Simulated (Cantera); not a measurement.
What does this Cantera script print?

```python
import numpy as np
import cantera as ct

gas = ct.Solution("gri30.yaml")
gas.TPX = 1598, 100000, {'C2H4': 1, 'O2': 4.55, 'N2': 17.1}
reactor = ct.IdealGasReactor(gas, energy="on", clone=False)
net = ct.ReactorNet([reactor])
net.rtol, net.atol = 1e-08, 1e-16
show = ['C2H4', 'O2', 'CH2', 'NO', 'CO2', 'CH3', 'N2O']
times = np.geomspace(4e-06, 0.4, 13)

steps = ct.SolutionArray(gas, extra=["t"])
rows = []
print(f"{'t/s':>10s}{'T/K':>9s}{'P/Pa':>11s}" + "".join(f"{s:>11s}" for s in show))
for t in times:
    while net.time < t:
        t_next = net.step()
        steps.append(gas.state, t=t_next)
    rows.append([np.interp(t, steps.t, y) for y in (steps.T, steps.P, *steps(*show).X.T)])
    print(f"{t:10.3e}{rows[-1][0]:9.1f}{rows[-1][1]:11.4g}" + "".join(f"{x:11.3e}" for x in rows[-1][2:]))
rate = np.gradient(steps.T, steps.t)
print("integrator steps:", len(steps.t))
if steps.T.max() > steps.T[0] + 200:
    print(f"time of steepest temperature rise: {steps.t[rate.argmax()]:.4e} s")
gas.TPX = 1598, 100000, {'C2H4': 1, 'O2': 4.55, 'N2': 17.1}
gas.equilibrate("UV")
print(f"equilibrium (UV): T = {gas.T:.1f} K  " + "  ".join(f"{s} {gas[s].X[0]:.3e}" for s in show))
```

Output:

```
       t/s      T/K       P/Pa       C2H4         O2        CH2         NO        CO2        CH3        N2O
 4.000e-06   1598.0      1e+05  4.414e-02  2.009e-01  6.472e-12  2.478e-15  3.691e-11  1.273e-07  1.195e-12
 1.044e-05   1597.9      1e+05  4.410e-02  2.009e-01  7.230e-10  1.570e-13  6.766e-09  7.543e-06  2.181e-11
 2.725e-05   2451.8  1.628e+05  8.623e-09  9.042e-02  2.346e-06  1.869e-05  1.556e-02  3.075e-06  3.077e-07
 7.113e-05   2702.6  1.769e+05  6.870e-25  7.344e-02  3.827e-15  7.017e-04  4.825e-02  1.613e-15  7.078e-07
 1.857e-04   2853.4  1.849e+05  8.845e-25  7.120e-02  5.807e-15  3.862e-03  5.472e-02  2.441e-15  1.250e-06
 4.846e-04   2854.0  1.847e+05  8.910e-25  6.803e-02  5.635e-15  1.085e-02  5.540e-02  2.469e-15  1.344e-06
 1.265e-03   2845.4   1.84e+05  8.753e-25  6.469e-02  5.273e-15  1.839e-02  5.569e-02  2.415e-15  1.457e-06
 3.302e-03   2842.9  1.838e+05  8.707e-25  6.372e-02  5.169e-15  2.058e-02  5.578e-02  2.399e-15  1.500e-06
 8.618e-03   2842.8  1.838e+05  8.706e-25  6.370e-02  5.167e-15  2.062e-02  5.578e-02  2.398e-15  1.501e-06
 2.249e-02   2842.8  1.838e+05  8.706e-25  6.370e-02  5.167e-15  2.062e-02  5.578e-02  2.398e-15  1.501e-06
 5.871e-02   2842.8  1.838e+05  8.706e-25  6.370e-02  5.167e-15  2.062e-02  5.578e-02  2.398e-15  1.501e-06
 1.532e-01   2842.8  1.838e+05  8.706e-25  6.370e-02  5.167e-15  2.062e-02  5.578e-02  2.398e-15  1.501e-06
 4.000e-01   2842.8  1.838e+05  8.706e-25  6.370e-02  5.167e-15  2.062e-02  5.578e-02  2.398e-15  1.501e-06
integrator steps: 1625
time of steepest temperature rise: 2.5306e-05 s
equilibrium (UV): T = 2842.8 K  C2H4 1.033e-24  O2 6.370e-02  CH2 5.972e-15  NO 2.062e-02  CO2 5.578e-02  CH3 3.423e-15  N2O 1.501e-06
```

Cantera simulation using GRI-Mech 3.0 (53 species, 325 reactions); the numbers are that mechanism's predictions, not measurements. GRI-Mech 3.0 was tuned for natural gas; its chemistry of ethylene as a main component is partial and can be far from experiment.
